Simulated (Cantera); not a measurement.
Input (Python, Cantera) and output of one run.

```python
import numpy as np
import cantera as ct

gas_names = """
    C CCL CCL2 CCL3 CCL4 CH CHCL CHCL3 CH2 CH2CL2 CH3 CH3CL CH4 C2 C2CL2 C2CL4 C2CL6 C2H C2HCL
    C2H2,acetylene C2H2,vinylidene C2H3,vinyl C2H4 C2H5 C2H6 C3 C3H3,propargyl C3H4,allene C3H4,propyne
    C3H4,cyclo- C3H5,allyl C3H6,propylene C3H6,cyclo- C3H7,n-propyl C3H7,i-propyl C3H8 C4 C4H2
    C4H4,1,3-cyclo- C4H6,butadiene C4H6,2-butyne C4H6,cyclo- C4H8,1-butene C4H8,cis2-buten
    C4H8,tr2-butene C4H8,isobutene C4H8,cyclo- C4H9,n-butyl C4H9,i-butyl C4H9,s-butyl C4H9,t-butyl
    C4H10,isobutane C4H10,n-butane C5 C5H6,1,3cyclo- C5H8,cyclo- C5H10,1-pentene C5H10,cyclo-
    C5H11,pentyl C5H11,t-pentyl C5H12,n-pentane C5H12,i-pentane CH3C(CH3)2CH3 C6H2 C6H5,phenyl C6H6
    C6H10,cyclo- C6H12,1-hexene C6H12,cyclo- C6H13,n-hexyl C7H7,benzyl C7H8 C7H14,1-heptene
    C7H15,n-heptyl C7H16,n-heptane C8H8,styrene C8H10,ethylbenz C8H16,1-octene C8H17,n-octyl
    C8H18,isooctane C8H18,n-octane C9H19,n-nonyl C10H8,naphthale C10H21,n-decyl C12H9,o-bipheny
    C12H10,bipheny CL CL2 H HCL H2 Si SiC SiC2 SiC4H12 SiCL SiCL2 SiCL3 SiCL4 SiH SiHCL3 SiH2 SiH2CL2
    SiH3 SiH3CL SiH4 Si2 Si2C Si3
""".split()
cond_names = """
    C(gr) C6H6(L) C7H8(L) C8H18(L),n-octa Si(cr) Si(L) SiC(b)
""".split()


def load(file, names, dense=False):
    # The tables refer to 1 bar. Condensed volumes are neglected.
    table = {s.name: s for s in ct.Species.list_from_file(file)}
    out = []
    for n in names:
        d = dict(table[n].input_data)
        d["thermo"] = dict(d["thermo"], **{"reference-pressure": 1e5})
        if dense:
            d["equation-of-state"] = {"model": "constant-volume", "density": "1e6 g/cm^3"}
        out.append(ct.Species.from_dict(d))
    return out


gas = ct.Solution(thermo="ideal-gas", species=load("nasa_gas.yaml", gas_names))
cond = {s.name: ct.Solution(thermo="fixed-stoichiometry", species=[s], name=s.name)
        for s in load("nasa_condensed.yaml", cond_names, dense=True)}
atoms = {
    'Si(CH3)4': {'Si': 1, 'C': 4, 'H': 12},
    'HCl': {'H': 1, 'CL': 1},
    'H2': {'H': 2},
}
top_T = {'C(gr)': 4500, 'SiC(b)': 3050}  # K; cautious upper limits of use, not melting points


def equilibrate(T, P, feed):
    n = {}
    for name, mol in feed.items():
        for a, k in atoms[name].items():
            n[a] = n.get(a, 0.0) + k * mol
    gas.TPX = T, P, n
    mass = sum(n.values()) * gas.mean_molecular_weight
    gas.equilibrate("TP")
    valid = [c for c in cond.values() if c.min_temp <= T <= top_T.get(c.name, c.max_temp)]
    mix = ct.Mixture([(gas, mass / gas.mean_molecular_weight)] + [(c, 0.0) for c in valid])
    mix.T, mix.P = T, P
    mix.equilibrate("TP", solver="vcs", rtol=1e-11, max_steps=5000)
    return mix


results = []
feed = {'Si(CH3)4': 1, 'HCl': 1.3, 'H2': 350}  # mol
P = 110  # Pa
for T in [1098, 1198, 1298, 1398, 1498, 1598, 1698, 1798, 1898, 1998, 2098, 2198, 2298, 2398]:
    mix = equilibrate(T, P, feed)
    results.append((T, P, feed, dict(zip(mix.species_names, mix.species_moles))))

top = {s: max(r[3][s] / sum(r[3][g] for g in gas_names) for r in results) for s in gas_names}
cols = sorted((s for s in top if top[s] > 0.0001), key=lambda s: -top[s])[:8]
seen = [c for c in cond_names if any(r[3].get(c, 0) > 1e-12 for r in results)]
print("log10 of partial pressures in bar; condensed amounts in mol")
print(f"{'T/K':>10s}" + "".join(f"{s[:9]:>10s}" for s in cols + seen))
for T, P, feed, n in results:
    ng = sum(n[g] for g in gas_names)
    print(f"{T:10.4g}" + "".join(f"{np.log10(max(n[s] / ng * P / 1e5, 1e-99)):10.3f}" for s in cols)
          + "".join(f"{n.get(c, 0):10.4g}" for c in seen))
```

It prints:

```
log10 of partial pressures in bar; condensed amounts in mol
       T/K        H2         H C2H2,acet       HCL        Si        CL      SiC2       C2H     C(gr)    SiC(b)
      1098    -2.960    -9.087   -10.855    -5.398   -16.734   -11.572   -21.556   -21.199     2.986         1
      1198    -2.960    -8.201    -9.965    -5.398   -14.669   -10.700   -18.844   -18.955     2.994         1
      1298    -2.960    -7.450    -9.213    -5.398   -12.924    -9.961   -16.555   -17.059     2.997         1
      1398    -2.960    -6.805    -8.571    -5.398   -11.431    -9.327   -14.597   -15.436     2.997    0.9999
      1498    -2.960    -6.245    -8.015    -5.398   -10.139    -8.776   -12.904   -14.030     2.993    0.9999
      1598    -2.961    -5.754    -7.531    -5.399    -9.010    -8.294   -11.427   -12.802     2.981    0.9995
      1698    -2.962    -5.321    -7.104    -5.400    -8.016    -7.868   -10.127   -11.720     2.952    0.9963
      1798    -2.965    -4.936    -6.728    -5.404    -7.133    -7.491    -8.974   -10.760     2.903    0.9733
      1898    -2.971    -4.592    -6.395    -5.411    -6.344    -7.155    -7.946    -9.904     2.889    0.8359
      1998    -2.983    -4.286    -6.103    -5.426    -5.636    -6.858    -7.023    -9.137     3.257    0.1314
      2098    -3.002    -4.013    -5.848    -5.449    -5.576    -6.593    -6.771    -8.448     2.903         0
      2198    -3.035    -3.772    -5.631    -5.489    -5.596    -6.363    -6.617    -7.831     2.159         0
      2298    -3.088    -3.563    -5.457    -5.551    -5.632    -6.168    -6.495    -7.279     1.088         0
      2398    -3.168    -3.387    -5.367    -5.645    -5.677    -6.010    -6.434    -6.828         0         0
```

Method: chemical equilibrium by Gibbs-energy minimisation in Cantera with the NASA 1993 tables (ideal gas, pure condensed phases).
